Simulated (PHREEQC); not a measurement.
PHREEQC input (ion-association model, phreeqc.dat):

```
SOLUTION 1
  temp 20
  units mol/kgw
  pH 7 charge
  F 0.002232
  K 3.2e-05
  Si 0.0016
  Cl 0.054
  N(-3) 0.016
END
```

Output (species under 1e-12 mol/kgw left out):

```
Initial solution 1.

-----------------------------Solution composition------------------------------

	Elements           Molality       Moles

	Cl                5.400e-02   5.400e-02
	F                 2.232e-03   2.232e-03
	K                 3.200e-05   3.200e-05
	N(-3)             1.600e-02   1.600e-02
	Si                1.600e-03   1.600e-03

----------------------------Description of solution----------------------------

                                       pH  =   1.489      Charge balance
                                       pe  =   4.000
    Specific Conductance (µS/cm,  20°C)  = 14370
                        Density (g/cm³)  =   0.99927
                               Volume (L)  =   1.00317
                        Activity of water  =   0.998
                 Ionic strength (mol/kgw)  =   5.421e-02
                       Mass of water (kg)  =   1.000e+00
                 Total alkalinity (eq/kg)  =  -4.020e-02
                       Temperature (°C)  =  20.00
                  Electrical balance (eq)  =  -7.058e-13
 Percent error, 100*(Cat-|An|)/(Cat+|An|)  =  -0.00
                               Iterations  =  15
                                  Total H  = 1.111226e+02
                                  Total O  = 5.551240e+01

----------------------------Distribution of species----------------------------

                                               Log       Log       Log    mole V
   Species          Molality    Activity  Molality  Activity     Gamma  cm³/mol

   H+              3.813e-02   3.247e-02    -1.419    -1.489    -0.070      0.00
   H2O             5.551e+01   9.981e-01     1.744    -0.001     0.000     18.05
Cl            5.400e-02
   Cl-             5.400e-02   4.376e-02    -1.268    -1.359    -0.091     18.09
F             2.232e-03
   HF              1.860e-03   1.883e-03    -2.730    -2.725     0.005     12.26
   SiF6-2          5.313e-05   2.423e-05    -4.275    -4.616    -0.341     42.95
   F-              5.238e-05   4.229e-05    -4.281    -4.374    -0.093     -1.20
   HF2-            3.583e-07   2.931e-07    -6.446    -6.533    -0.087     21.99
K             3.200e-05
   K+              3.200e-05   2.588e-05    -4.495    -4.587    -0.092      9.00
N(-3)         1.600e-02
   NH4+            1.600e-02   1.274e-02    -1.796    -1.895    -0.099     17.95
   NH3             1.542e-10   1.561e-10    -9.812    -9.807     0.005     24.19
Si            1.600e-03
   H4SiO4          1.547e-03   1.566e-03    -2.811    -2.805     0.005     52.53
   SiF6-2          5.313e-05   2.423e-05    -4.275    -4.616    -0.341     42.95
   H3SiO4-         7.316e-12   5.944e-12   -11.136   -11.226    -0.090     28.02

------------------------------Saturation indices-------------------------------

  Phase               SI** log IAP   log K(293 K,   1 atm)

  Chalcedony        0.81     -2.80   -3.61  SiO2
  H2(g)           -11.02    -14.11   -3.09  H2
  H2O(g)           -1.63     -0.00    1.63  H2O
  NH3(g)          -11.71     -9.81    1.90  NH3
  O2(g)           -62.96    -65.81   -2.85  O2
  Quartz            1.25     -2.80   -4.06  SiO2
  SiO2(a)          -0.05     -2.80   -2.75  SiO2
  Sylvite          -6.82     -5.95    0.87  KCl

**For a gas, SI = log10(fugacity). Fugacity = pressure * phi / 1 atm.
  For ideal gases, phi = 1.
```

No solid was allowed to form. Examples of supersaturated solids here: Quartz (slow to form), Chalcedony (slow to form). Others may be too. Complexes and solids missing from the database can't appear. SiF6-2 is the database's only silicon fluoride. Rows of some solids may be left out of the saturation table. The pe isn't typed and stays at its default of 4, so the indices of metals, sulfur and redox gases mean little.
